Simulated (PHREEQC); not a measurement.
Part of a PHREEQC output (ion-association model, phreeqc.dat) (species under 1e-09 mol/kgw left out):

```
Initial solution 1.

-----------------------------Solution composition------------------------------

	Elements           Molality       Moles

	K                 1.620e-03   1.620e-03
	P                 2.408e-01   2.408e-01

----------------------------Description of solution----------------------------

                                       pH  =   1.437      Charge balance
                                       pe  =   4.000
    Specific Conductance (µS/cm,  25°C)  = 14375
                        Density (g/cm³)  =   1.00975
                               Volume (L)  =   1.01378
                        Activity of water  =   0.995
                 Ionic strength (mol/kgw)  =   4.418e-02
                       Mass of water (kg)  =   1.000e+00
                 Total alkalinity (eq/kg)  =  -2.392e-01
                       Temperature (°C)  =  25.00
                  Electrical balance (eq)  =  -3.996e-17
 Percent error, 100*(Cat-|An|)/(Cat+|An|)  =  -0.00
                               Iterations  =  13
                                  Total H  = 1.117332e+02
                                  Total O  = 5.646946e+01

----------------------------Distribution of species----------------------------

                                               Log       Log       Log    mole V
   Species          Molality    Activity  Molality  Activity     Gamma  cm³/mol

   H+              4.256e-02   3.655e-02    -1.371    -1.437    -0.066      0.00
   H2O             5.551e+01   9.952e-01     1.744    -0.002     0.000     18.07
K             1.620e-03
   K+              1.620e-03   1.330e-03    -2.790    -2.876    -0.086      9.16
P             2.408e-01
   H3PO4           1.966e-01   1.986e-01    -0.706    -0.702     0.004     47.41
   H2PO4-          4.418e-02   3.691e-02    -1.355    -1.433    -0.078     33.43
   HPO4-2          1.306e-07   6.270e-08    -6.884    -7.203    -0.319      7.38

------------------------------Saturation indices-------------------------------

  Phase               SI** log IAP   log K(298 K,   1 atm)

  H2(g)           -10.92    -14.02   -3.10  H2
  H2O(g)           -1.50     -0.00    1.50  H2O
  O2(g)           -61.44    -64.34   -2.89  O2

**For a gas, SI = log10(fugacity). Fugacity = pressure * phi / 1 atm.
  For ideal gases, phi = 1.
```

**Question.** What share of the P does its main species hold, and what mean charge does dissolved P carry?

**Answer.** H3PO4 holds 82 % of the P; over all its species the charge per P is -0.18.

No solid was allowed to form. Rows of some solids may be left out of the saturation table. The pe isn't typed and stays at its default of 4, so the indices of metals, sulfur and redox gases mean little.
